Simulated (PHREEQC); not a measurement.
PHREEQC input (ion-association model, phreeqc.dat):

```
SOLUTION 1
  temp 25
  units mol/kgw
  pH 7 charge
  K 0.0056
  C(4) 0.00026
END
```

Output (species under 1e-12 mol/kgw left out):

```
Initial solution 1.

-----------------------------Solution composition------------------------------

	Elements           Molality       Moles

	C(4)              2.600e-04   2.600e-04
	K                 5.600e-03   5.600e-03

----------------------------Description of solution----------------------------

                                       pH  =  11.666      Charge balance
                                       pe  =   4.000
    Specific Conductance (µS/cm,  25°C)  = 1374
                        Density (g/cm³)  =   0.99733
                               Volume (L)  =   1.00299
                        Activity of water  =   1.000
                 Ionic strength (mol/kgw)  =   5.851e-03
                       Mass of water (kg)  =   1.000e+00
                 Total alkalinity (eq/kg)  =   5.600e-03
                       Total CO2 (mol/kg)  =   2.600e-04
                       Temperature (°C)  =  25.00
                  Electrical balance (eq)  =  -1.460e-13
 Percent error, 100*(Cat-|An|)/(Cat+|An|)  =  -0.00
                               Iterations  =  10
                                  Total H  = 1.110175e+02
                                  Total O  = 5.551209e+01

----------------------------Distribution of species----------------------------

                                               Log       Log       Log    mole V
   Species          Molality    Activity  Molality  Activity     Gamma  cm³/mol

   OH-             5.089e-03   4.686e-03    -2.293    -2.329    -0.036     -4.06
   H+              2.324e-12   2.160e-12   -11.634   -11.666    -0.032      0.00
   H2O             5.551e+01   9.998e-01     1.744    -0.000     0.000     18.07
C(4)          2.600e-04
   CO3-2           2.509e-04   1.828e-04    -3.601    -3.738    -0.137     -5.10
   HCO3-           9.113e-06   8.420e-06    -5.040    -5.075    -0.034     24.74
   CO2             4.084e-11   4.089e-11   -10.389   -10.388     0.001     34.43
K             5.600e-03
   K+              5.600e-03   5.157e-03    -2.252    -2.288    -0.036      9.05

------------------------------Saturation indices-------------------------------

  Phase               SI** log IAP   log K(298 K,   1 atm)

  CO2(g)           -8.92    -10.39   -1.47  CO2
  H2(g)           -31.38    -34.48   -3.10  H2
  H2O(g)           -1.50     -0.00    1.50  H2O
  O2(g)           -20.53    -23.42   -2.89  O2

**For a gas, SI = log10(fugacity). Fugacity = pressure * phi / 1 atm.
  For ideal gases, phi = 1.
```

No solid was allowed to form. Species that the database lacks are ignored. Rows of some solids may be left out of the saturation table. The pe isn't typed and stays at its default of 4, so the indices of metals, sulfur and redox gases mean little.
